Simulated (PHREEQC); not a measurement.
Part of a PHREEQC output (ion-association model, wateq4f.dat) (species under 1e-09 mol/kgw left out):

```
Initial solution 1.

-----------------------------Solution composition------------------------------

	Elements           Molality       Moles

	I                 1.900e-01   1.900e-01
	K                 1.900e-01   1.900e-01
	Na                5.200e-01   5.200e-01
	S(6)              1.000e-03   1.000e-03
	Zn                1.000e-03   1.000e-03

----------------------------Description of solution----------------------------

                                       pH  =  13.781      Charge balance
                                       pe  =   4.000
                        Activity of water  =   0.976
                 Ionic strength (mol/kgw)  =   7.112e-01
                       Mass of water (kg)  =   1.000e+00
                 Total alkalinity (eq/kg)  =   5.200e-01
                       Temperature (°C)  =  17.00
                  Electrical balance (eq)  =  -1.692e-12
 Percent error, 100*(Cat-|An|)/(Cat+|An|)  =  -0.00
                               Iterations  =  14
                                  Total H  = 1.115324e+02
                                  Total O  = 5.603022e+01

----------------------------Distribution of species----------------------------

                                               Log       Log       Log    mole V
   Species          Molality    Activity  Molality  Activity     Gamma  cm³/mol

   OH-             5.160e-01   3.139e-01    -0.287    -0.503    -0.216     (0)
   H2O             5.551e+01   9.759e-01     1.744    -0.011     0.000     18.04
I             1.900e-01
   I-              1.900e-01   1.432e-01    -0.721    -0.844    -0.123     (0)
K             1.900e-01
   K+              1.899e-01   1.184e-01    -0.722    -0.927    -0.205     (0)
   KSO4-           1.161e-04   7.844e-05    -3.935    -4.105    -0.170     (0)
Na            5.200e-01
   Na+             5.197e-01   3.693e-01    -0.284    -0.433    -0.148     (0)
   NaSO4-          2.831e-04   1.912e-04    -3.548    -3.718    -0.170     (0)
S(6)          1.000e-03
   SO4-2           6.007e-04   1.089e-04    -3.221    -3.963    -0.742     (0)
   NaSO4-          2.831e-04   1.912e-04    -3.548    -3.718    -0.170     (0)
   KSO4-           1.161e-04   7.844e-05    -3.935    -4.105    -0.170     (0)
Zn            1.000e-03
   Zn(OH)4-2       9.561e-04   3.083e-04    -3.020    -3.511    -0.492     (0)
   Zn(OH)3-        4.378e-05   3.299e-05    -4.359    -4.482    -0.123     (0)
   Zn(OH)2         1.502e-07   1.770e-07    -6.823    -6.752     0.071     (0)

------------------------------Saturation indices-------------------------------

  Phase               SI** log IAP   log K(290 K,   1 atm)

  Bianchite       -19.66    -21.42   -1.76  ZnSO4:6H2O
  Goslarite       -19.40    -21.43   -2.03  ZnSO4:7H2O
  H2(g)           -35.56    -38.68   -3.11  H2
  H2O(g)           -1.73     -0.01    1.72  H2O
  Mirabilite       -3.44     -4.93   -1.50  Na2SO4:10H2O
  O2(g)           -14.87    -17.70   -2.83  O2
  Thenardite       -4.66     -4.83   -0.17  Na2SO4
  Zincite(c)       -1.42     10.16   11.58  ZnO
  Zincosite       -24.75    -21.36    3.40  ZnSO4
  Zn(OH)2-a        -2.30     10.15   12.45  Zn(OH)2
  Zn(OH)2-b        -1.60     10.15   11.75  Zn(OH)2
  Zn(OH)2-c        -2.05     10.15   12.20  Zn(OH)2
  Zn(OH)2-e        -1.35     10.15   11.50  Zn(OH)2
  Zn(OH)2-g        -1.56     10.15   11.71  Zn(OH)2
  Zn2(OH)2SO4     -18.71    -11.21    7.50  Zn2(OH)2SO4
  Zn3O(SO4)2      -52.83    -32.55   20.27  ZnO:2ZnSO4
  Zn4(OH)6SO4     -19.31      9.09   28.40  Zn4(OH)6SO4
  ZnMetal         -51.89    -25.39   26.50  Zn
  ZnO(a)           -1.15     10.16   11.31  ZnO
  ZnSO4:H2O       -21.01    -21.37   -0.35  ZnSO4:H2O

**For a gas, SI = log10(fugacity). Fugacity = pressure * phi / 1 atm.
  For ideal gases, phi = 1.
```

Task: What share of the S does its main species hold, and what mean charge does dissolved S carry?

Result: SO4-2 holds 60 % of the S; over all its species the charge per S is -1.60.

No solid was allowed to form. Ionic strength above about 0.7 mol/kgw puts this run outside the model's range. Species that the database lacks are ignored. Rows of some solids may be left out of the saturation table. The pe isn't typed and stays at its default of 4, so the indices of metals, sulfur and redox gases mean little. Solids whose constants lack an enthalpy keep their 25 °C log K in the table.
